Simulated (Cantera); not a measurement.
Feed: 1 mol CHF₃, 0.82 mol H₂, held at 750 Torr.

Method: chemical equilibrium by Gibbs-energy minimisation in Cantera with the NASA 1993 tables (ideal gas, pure condensed phases). Candidate condensed phases: C, C₆H₆, C₇H₈, C₈H₁₈; 110 gas species. Ions and electrons are included (thermal ionisation). The numbers say what is thermodynamically allowed, not how fast it happens. All values below are at 4000 K.

Base state: HF 0.499, F 0.212, H 0.145, C₃ 0.0450, CF 0.0421, C 0.0234, C₂ 0.0147, H₂ 0.00824 (mole fractions); condensed: gas only.

### Question
What changes in the equilibrium state with this change: pressure from 750 Torr to 0.0570 Torr?

### Answer
```tsv
species	before	after
F	0.212	0.452
H	0.145	0.397
C	0.0234	0.150
HF	0.499	0.000222
C₃	0.0450	6.87e-8
CF	0.0421	4.37e-5
C₂	0.0147	4.59e-5
CF₂	0.00244	<1e-9
C₂H	0.00540	3.53e-9
C₅	0.00112	<1e-9
```
